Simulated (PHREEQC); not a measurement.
Part of a PHREEQC output (ion-association model, phreeqc.dat) (species under 1e-09 mol/kgw left out):

```
Initial solution 1.

-----------------------------Solution composition------------------------------

	Elements           Molality       Moles

	K                 3.600e-04   3.600e-04
	P                 4.080e-03   4.080e-03

----------------------------Description of solution----------------------------

                                       pH  =   2.599      Charge balance
                                       pe  =   4.000
    Specific Conductance (µS/cm,  25°C)  = 1011
                        Density (g/cm³)  =   0.99730
                               Volume (L)  =   1.00312
                        Activity of water  =   1.000
                 Ionic strength (mol/kgw)  =   3.024e-03
                       Mass of water (kg)  =   1.000e+00
                 Total alkalinity (eq/kg)  =  -3.720e-03
                       Temperature (°C)  =  25.00
                  Electrical balance (eq)  =   6.800e-15
 Percent error, 100*(Cat-|An|)/(Cat+|An|)  =   0.00
                               Iterations  =  10
                                  Total H  = 1.110243e+02
                                  Total O  = 5.552254e+01

----------------------------Distribution of species----------------------------

                                               Log       Log       Log    mole V
   Species          Molality    Activity  Molality  Activity     Gamma  cm³/mol

   H+              2.663e-03   2.520e-03    -2.575    -2.599    -0.024      0.00
   H2O             5.551e+01   9.999e-01     1.744    -0.000     0.000     18.07
K             3.600e-04
   K+              3.600e-04   3.388e-04    -3.444    -3.470    -0.026      9.03
P             4.080e-03
   H2PO4-          3.023e-03   2.851e-03    -2.520    -2.545    -0.026     33.23
   H3PO4           1.057e-03   1.057e-03    -2.976    -2.976     0.000     47.41
   HPO4-2          8.902e-08   7.024e-08    -7.051    -7.153    -0.103      6.80

------------------------------Saturation indices-------------------------------

  Phase               SI** log IAP   log K(298 K,   1 atm)

  H2(g)           -13.25    -16.35   -3.10  H2
  H2O(g)           -1.50     -0.00    1.50  H2O
  O2(g)           -56.79    -59.69   -2.89  O2

**For a gas, SI = log10(fugacity). Fugacity = pressure * phi / 1 atm.
  For ideal gases, phi = 1.
```

Problem. What share of the P does its main species hold, and what mean charge does dissolved P carry?

Solution. H2PO4- holds 74 % of the P; over all its species the charge per P is -0.74.

No solid was allowed to form. Complexes and solids missing from the database can't appear. Rows of some solids may be left out of the saturation table. The pe isn't typed and stays at its default of 4, so the indices of metals, sulfur and redox gases mean little.
